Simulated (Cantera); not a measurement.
Standard-state values (1 bar) from the NASA 1993 polynomials, evaluated with Cantera. Values are per mole of reaction as written; species without (g) are pure solids or liquids, kept so even where they would boil at 1 bar.

Problem. Between 523 and 923 K, where is each reaction favourable under standard conditions?
- 3 H2O(g) + 2 NO(g) + 5 Hg(g) = 5 HgO + 2 NH3(g)

Solution. 
- 3 H2O(g) + 2 NO(g) + 5 Hg(g) = 5 HgO + 2 NH3(g): ΔG° is 276 kJ at 523 K and 704 kJ at 923 K; it stays positive (K < 1). ΔH° is -259 kJ and ΔS° -1043 J/K at 923 K.
